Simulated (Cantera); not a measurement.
An isothermal, constant-pressure homogeneous reactor starts with 2.05 % CH2O, 0.303 % O2, 97.6 % N2, equivalence ratio 6.8, at 1023 K and 10.0 bar.

Cantera simulation using GRI-Mech 3.0 (53 species, 325 reactions); the numbers are that mechanism's predictions, not measurements.

One state of this run: x CH2O = 1.55e-9; x O2 = 1.03e-8; x H2O2 = <1e-12; x CH4 = 1.28e-5; x H = 6.95e-10. x: mole fraction; the columns are a selection and need not sum to one.

Problem. Which value of t (s) does it belong to?
A) 8.18e-6
B) 1.00e-6
C) 0.299
D) 20.0

Solution. D, 20.0
